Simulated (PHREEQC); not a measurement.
0.056 g of hydrous ferric oxide (600 m²/g; 0.2 weak and 0.005 strong sites per Fe, Dzombak-Morel constants, diffuse double layer) in 1 kg of water with 0.1 mol/kgw of an inert sodium salt and 0.091 mmol/kgw NaAsO2, 0.00064 mmol/kgw PbCl2 and 0.00077 mmol/kgw Na2HAsO4, at 25 °C; the pH is set by adding NaOH or the inert anion's acid. No oxygen is let in. The system is closed to CO2. Nothing may precipitate in this run.

The series has 17 steps of pH, from 3 to 9.

All values are PHREEQC results (ion-association model, wateq4f.dat), not measurements.

Q: Near which pH is half of the As sorbed, and on which side is more sorbed?

A: Near pH 3.8, with more sorbed at higher pH.

Q: Near which pH is half of the Pb sorbed, and on which side is more sorbed?

A: Near pH 4.3, with more sorbed at higher pH.

Species that the database lacks are ignored. The database has no arsenate complexes of Pb. The oxide is taken as insoluble; below pH 4 it would dissolve.
